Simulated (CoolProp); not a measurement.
The fluid at 296.58 K and 4.71 MPa is throttled through a valve to 1.93 MPa with no heat exchange. The same conditions are run with several fluids, on thermodynamics alone (safety and materials aside).

Values from CoolProp's reference Helmholtz-energy equation of state of each fluid (hydrogen sulfide: Lemmon 2006; benzene: Thol 2012; R1233zd(E): Akasaka 2022; 1-butene: Lemmon 2005; toluene: Lemmon 2006).

| fluid | temperature change (K) | final phase | final density (kg/m³) |
|---|---|---|---|
| hydrogen sulfide | (withheld) | two-phase, vapour fraction 0.002 | (withheld) |
| benzene | (withheld) | liquid | 875 |
| R1233zd(E) | +0.9 | liquid | (withheld) |
| 1-butene | +0.8 | liquid | (withheld) |
| toluene | +1.3 | liquid | 864 |

Question: Complete the blanks.

Answer: 
- hydrogen sulfide, temperature change (K): -0.2
- hydrogen sulfide, final density (kg/m³): 753
- benzene, temperature change (K): +1.2
- R1233zd(E), final density (kg/m³): 1270
- 1-butene, final density (kg/m³): 592
